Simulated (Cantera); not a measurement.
Standard-state values (1 bar) from the NASA 1993 polynomials, evaluated with Cantera. Values are per mole of reaction as written; species without (g) are pure solids or liquids, kept so even where they would boil at 1 bar.

2 H2O2(g) + Zr = 2 H2O(g) + ZrO2(g)

```tsv
T (K)	ΔH° (kJ)	ΔS° (J/K)	ΔG° (kJ)	log10 K	condensed phases
948	-502.4	136.5	-631.8	34.81	Zr(α)
1148	-509.9	129.7	-658.7	29.97	Zr(β)
1348	-512.9	127.2	-684.4	26.52	Zr(β)
1548	-516.2	124.9	-709.6	23.94	Zr(β)
1748	-519.8	122.8	-734.4	21.94	Zr(β)
1948	(withheld)	(withheld)	(withheld)	(withheld)	Zr(β)
2148	(withheld)	(withheld)	(withheld)	(withheld)	Zr(l)
2348	-554.8	106.1	-803.9	17.88	Zr(l)
2548	-560.4	103.8	-824.9	16.91	Zr(l)
```

Question: Complete the blanks.

Answer: 
- 1948, ΔH° (kJ): -523.7
- 1948, ΔS° (J/K): 120.6
- 1948, ΔG° (kJ): -758.7
- 1948, log10 K: 20.34
- 2148, ΔH° (kJ): -549.1
- 2148, ΔS° (J/K): 108.6
- 2148, ΔG° (kJ): -782.4
- 2148, log10 K: 19.03
